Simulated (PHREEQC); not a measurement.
0.25 mol of Quartz (SiO2) reacts with 1 kg of water at 60 °C by the database's rate law, with 8.6 m² per mol, salt factor 1. O2 is buffered at 0.21 atm. CO2 is held at log p = -1.5 (atm). Nothing may precipitate in this run.

Computed with PHREEQC (ion-association model, phreeqc.dat).

Q: Predict dissolved Si (mol/kgw), SI of Quartz at time (s) = 398000, 2510000, 1.58e7.

A: 
```
time (s)  dissolved Si (mol/kgw)  SI of Quartz
--------  ----------------------  ------------
398000                   7.87e-7         -2.58
2510000                  4.93e-6         -1.79
1.58e7                   2.97e-5         -1.01
```

Constants without temperature data keep their 25 °C values here.
